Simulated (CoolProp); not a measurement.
A single-stage vapour-compression cycle with the fluid: evaporating at 308.15 K (dew point), condensing at 359.15 K (bubble point), superheat 10 K, subcooling 8 K, compressor efficiency 0.75, no pressure losses. The same conditions are run with several fluids, on thermodynamics alone (safety and materials aside).

The numbers come from the reference Helmholtz-energy equation of state of each fluid (dimethyl carbonate: Zhou 2011; R11: Jacobsen 1992; isobutene: Lemmon 2005; R1234yf: Lemmon 2022; R1336mzz(E): Akasaka 2023; R113: Marx 1992) in CoolProp.

**Question.** Rank dimethyl carbonate, R11, isobutene, R1234yf, R1336mzz(E), R113 by cooling COP, highest first.

**Answer.** dimethyl carbonate (4.10), R11 (3.98), R113 (3.90), isobutene (3.67), R1336mzz(E) (3.46), R1234yf (2.94)

| fluid | pressure ratio | discharge temperature (K) | refrigerating effect (kJ/kg) | volumetric capacity (kJ/m³) |
|---|---|---|---|---|
| dimethyl carbonate | 7.46 | 383.3 | 344 | 140 |
| R11 | 4.06 | 384.4 | 144 | 1160 |
| isobutene | 3.40 | 371.1 | 254 | 2440 |
| R1234yf | 3.18 | 371.6 | 80.4 | 3780 |
| R1336mzz(E) | 4.04 | 363.4 | 91.5 | 1690 |
| R113 | 4.73 | 365.2 | 114 | 544 |
